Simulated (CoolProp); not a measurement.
Values from CoolProp's reference Helmholtz-energy equation of state, Akasaka 2012.

Q: Give the vapour pressure (MPa), liquid density (kg/m³), vapour density (kg/m³), enthalpy of vaporisation (kJ/kg) of saturated CF3OCH3 (HFE-143m) at 278.9, 316.7 K.

A: 
| T (K) | p (MPa) | liquid density (kg/m³) | vapour density (kg/m³) | enthalpy of vaporisation (kJ/kg) |
|---|---|---|---|---|
| 278.9 | 0.313 | 1150 | 15.1 | 194 |
| 316.7 | 0.955 | 1030 | 46.4 | 160 |
